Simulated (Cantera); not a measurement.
Cantera with NASA thermochemical tables; ideal gases at 1 bar, condensed phases pure. Values are per mole of reaction as written; species without (g) are pure solids or liquids, kept so even where they would boil at 1 bar.

**Question.** Between 300 and 1775 K, where is each reaction favourable under standard conditions?
- Si3N4 + CO2(g) ⇌ Si + Si2C(g) + 2 N2O(g)
- 2 Si3N4 + 5 CO2(g) ⇌ 5 CO(g) + 3 Si2N2O + 2 NO(g)

**Answer.** 
- Si3N4 + CO2(g) ⇌ Si + Si2C(g) + 2 N2O(g): ΔG° is 1725 kJ at 300 K and 1175 kJ at 1775 K; it stays positive (K < 1). ΔH° is 1864 kJ and ΔS° 388 J/K at 1775 K.
- 2 Si3N4 + 5 CO2(g) ⇌ 5 CO(g) + 3 Si2N2O + 2 NO(g): ΔG° is 169 kJ at 300 K and -252 kJ at 1775 K; it changes sign between 300 and 1250 K. ΔH° is 254 kJ and ΔS° 285 J/K at 1775 K.
